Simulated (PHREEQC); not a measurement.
A made-up water analysis in mmol/kgw, 25 °C, pH 6.28, pe 11.5: Na 1.52; K 0.916; Ca 8.8; Mg 0.238; Cl 5.56; S(6) 1.76; Alkalinity (meq/kgw) 11.6; Si 0.0231; Ba 0.00676; N(5) 0.0804; F 0.163.

Cl is adjusted to close the charge balance.
Valence states are taken as typed.

Equilibrium calculation in PHREEQC: ion-association model, wateq4f.dat.

Precipitation was switched off in this run.

Predict the ionic strength.

ionic strength 0.0279 mol/kgw.

In which forms is Ba present?

Ba+2 81 %, BaSO4 14 %, BaHCO3+ 4.7 % of the Ba.

Saturation is exceeded, for instance for Barite, Fluorite; the values hold only as long as no solid forms. SiF6-2 is the database's only silicon fluoride.
